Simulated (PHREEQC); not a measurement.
A PHREEQC input (ion-association model, wateq4f.dat):

```
SOLUTION 1
  temp 5
  units mol/kgw
  pH 6.15
  pe 9
  Na 0.175
  K 0.0752
  Ca 0.241
  Mg 0.114
  Cl 0.518
  S(6) 0.329 as SO4
  Alkalinity 0.628 as HCO3
  Zn 0.000228
  F 0.000194
  Ba 0.000581
  Pb 0.00107
END
USE solution 1
EQUILIBRIUM_PHASES 1
  Gypsum 0 0
  Fluorite 0 0
  CO2(g) -2.5 10
END
```

The run finishes without an error or a warning.

Its last state differs from that of the intended input:

```csv
quantity,as run,intended
pH,9.46,5.37
ionic strength (mol/kgw),0.918,4.98e-5
CO2 (mol/kgw),0.000164,0.000203
HCO3- (mol/kgw),0.261,1.46e-5
CaSO4 (mol/kgw),0.00346,3.15e-9
MgSO4 (mol/kgw),0.0123,2.03e-9
SI of Barite (BaSO4),+4.09,-3.51
SI of Cerrusite (PbCO3),+1.21,-4.95
```

Task: One thing in the input isn't as intended. What explains the difference?

Result: One answer among several that fit: The fault: the units line changed with the numbers kept. The line should read `units mg/kgw` where the input has `units mol/kgw`.
